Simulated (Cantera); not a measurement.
Standard-state values (1 bar) from the NASA 1993 polynomials, evaluated with Cantera. Values are per mole of reaction as written; species without (g) are pure solids or liquids, kept so even where they would boil at 1 bar. NbO: taken at fixed stoichiometry.

Question: Between 1750 and 2450 K, where is each reaction favourable under standard conditions?
- 2 NbO + N2(g) = 2 NO(g) + 2 Nb

Answer: 
- 2 NbO + N2(g) = 2 NO(g) + 2 Nb: ΔG° is 667 kJ at 1750 K and 553 kJ at 2450 K; it stays positive (K < 1). ΔH° is 823 kJ and ΔS° 110 J/K at 2450 K.
